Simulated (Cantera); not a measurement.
Source: NASA polynomial tables (part measured, part estimated), evaluated in Cantera. Values are per mole of reaction as written; species without (g) are pure solids or liquids, kept so even where they would boil at 1 bar.

2 Al(g) + 6 HI(g) + O3(g) → 2 AlI3(g) + 3 H2O(g)

| T (K) | ΔH° (kJ) | ΔS° (J/K) | ΔG° (kJ) | log10 K |
|---|---|---|---|---|
| 498 | [?] | [?] | [?] | [?] |
| 698 | -2072.1 | -495.1 | -1726.5 | 129.20 |
| 898 | -2073.2 | -496.5 | -1627.3 | 94.66 |
| 1098 | [?] | [?] | [?] | [?] |
| 1298 | -2075.7 | -498.9 | -1428.2 | 57.47 |
| 1498 | -2076.6 | -499.5 | -1328.3 | 46.32 |
| 1698 | -2077.7 | -500.2 | -1228.4 | 37.79 |
| 1898 | -2079.0 | -500.9 | -1128.3 | 31.05 |
| 2098 | -2080.9 | -501.8 | -1028.0 | 25.59 |
| 2298 | -2083.2 | -502.9 | -927.5 | 21.08 |
| 2498 | [?] | [?] | [?] | [?] |

Task: Fill in the missing entries.

Result: 
- 498, ΔH° (kJ): -2071.6
- 498, ΔS° (J/K): -494.3
- 498, ΔG° (kJ): -1825.4
- 498, log10 K: 191.46
- 1098, ΔH° (kJ): -2074.6
- 1098, ΔS° (J/K): -498.0
- 1098, ΔG° (kJ): -1527.9
- 1098, log10 K: 72.68
- 2498, ΔH° (kJ): -2086.2
- 2498, ΔS° (J/K): -504.2
- 2498, ΔG° (kJ): -826.8
- 2498, log10 K: 17.29
